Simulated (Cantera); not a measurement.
**Gas activation for diamond growth**

An isothermal, constant-pressure homogeneous reactor starts with 0.980 % CH4, 98.0 % H2, 0.911 % CO2, 0.108 % N2, at 2275 K and 0.0132 atm.

Model: GRI-Mech 3.0 (53 species, 325 reactions), integrated in Cantera. Radical loss at walls, strong at low pressure, is not modelled.

```csv
t (s),x CH4,x H2,x CO2,x H2O,x H,x C2H6
0.000800,0.00943,0.978,0.00885,0.000250,0.00186,2.91e-8
0.00284,0.00850,0.971,0.00642,0.00264,0.00636,1.69e-7
0.0101,0.00457,0.957,0.000241,0.00860,0.0165,1.58e-7
0.0357,0.000720,0.951,1.49e-5,0.00806,0.0250,5.87e-9
0.126,0.000220,0.944,1.34e-5,0.00596,0.0334,6.97e-10
0.449,6.43e-5,0.933,6.38e-6,0.00214,0.0465,7.62e-11
1.59,9.20e-6,0.917,7.89e-7,0.000234,0.0642,1.96e-12
5.64,1.01e-6,0.911,5.21e-9,1.52e-6,0.0706,<1e-12
20.0,7.23e-7,0.911,1.44e-10,4.20e-8,0.0707,<1e-12
```
x: mole fraction; the columns are a selection and need not sum to one.

Equilibrium at this temperature and pressure: CH4 5.53e-7, H2 0.911, CO2 1.43e-10, H2O 4.18e-8, H 0.0707, C2H6 <1e-12 (gas phase only).
